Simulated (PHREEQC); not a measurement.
Predominance of Cu at 25 °C: total Cu 8e-06 mol/kgw, in an inert sodium salt; pH is set by adding NaOH or an inert acid, and the ionic strength runs from 0.0010 to 0.40 mol/kgw over the map. No CO2 enters from the air. The second axis is log10 of total C(4) in mol/kgw; Cu is present as Cu(2), under 0.21 atm of O2. Solids allowed: Tenorite, Malachite. Others were left out.  Each point names the form that holds most of the Cu.

The numbers come from PHREEQC with the ion-association model, wateq4f.dat.

```
log total C(4) | pH from 2 to 12 in steps of 0.62
    -1 | 2  2  2  2  2  4  4  4  5  5  6  6  1  1  1  1  1
 -1.42 | 2  2  2  2  2  2  4  4  5  3  3  1  1  1  1  1  1
 -1.83 | 2  2  2  2  2  2  2  4  3  3  1  1  1  1  1  1  1
 -2.25 | 2  2  2  2  2  2  2  2  3  3  1  1  1  1  1  1  1
 -2.67 | 2  2  2  2  2  2  2  2  3  1  1  1  1  1  1  1  1
 -3.08 | 2  2  2  2  2  2  2  2  1  1  1  1  1  1  1  1  1
  -3.5 | 2  2  2  2  2  2  2  2  1  1  1  1  1  1  1  1  1
 -3.92 | 2  2  2  2  2  2  2  2  1  1  1  1  1  1  1  1  1
 -4.33 | 2  2  2  2  2  2  2  2  1  1  1  1  1  1  1  1  1
 -4.75 | 2  2  2  2  2  2  2  2  1  1  1  1  1  1  1  1  1
 -5.17 | 2  2  2  2  2  2  2  2  1  1  1  1  1  1  1  1  1
 -5.58 | 2  2  2  2  2  2  2  2  1  1  1  1  1  1  1  1  1
    -6 | 2  2  2  2  2  2  2  2  1  1  1  1  1  1  1  1  1
```

Key: 1 = Tenorite (solid), 2 = Cu+2, 3 = Malachite (solid), 4 = CuHCO3+, 5 = CuCO3 (aq), 6 = Cu(CO3)2-2.

Phases and species missing from the database can't appear, and slow reactions may keep a real system off this map.
